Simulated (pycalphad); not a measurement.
CALPHAD calculation (pycalphad, COST 507 light-alloy database (1999)), 1 atm. The database dates from 1999; later assessments differ in places, in temperatures and in the compounds included. Kinetics are ignored, which matters at the lower temperatures.

Task: Which phases does Al-11 at.% Cr hold at 765 °C, with what compositions and amounts?

Result: LIQUID with 0.87 at.% Cr and AL13CR2 with 13.3 at.% Cr. The lever rule gives (11 − 0.9)/(13.3 − 0.9) = 0.81 of AL13CR2 and 0.19 of LIQUID.

Task: Which phases does Al-59 at.% Cr hold at 512 °C, with what compositions and amounts?

Result: AL8CR5_L with 38.5 at.% Cr and ALCR2 with 66.7 at.% Cr. The lever rule gives (59 − 38.5)/(66.7 − 38.5) = 0.73 of ALCR2 and 0.27 of AL8CR5_L.

Task: Which phases does Al-63 at.% Cr hold at 227 °C, with what compositions and amounts?

Result: AL8CR5_L with 38.5 at.% Cr and ALCR2 with 66.7 at.% Cr. The lever rule gives (63 − 38.5)/(66.7 − 38.5) = 0.87 of ALCR2 and 0.13 of AL8CR5_L.

Task: Which phases does Al-55 at.% Cr hold at 670 °C, with what compositions and amounts?

Result: AL8CR5_L with 38.5 at.% Cr and ALCR2 with 66.7 at.% Cr. The lever rule gives (55 − 38.5)/(66.7 − 38.5) = 0.59 of ALCR2 and 0.41 of AL8CR5_L.

Database names, with the compositions (at.%) that they take in these runs: AL8CR5_L: Al 62 Cr 38; ALCR2: Cr 67 Al 33; AL13CR2: Al 87 Cr 13.
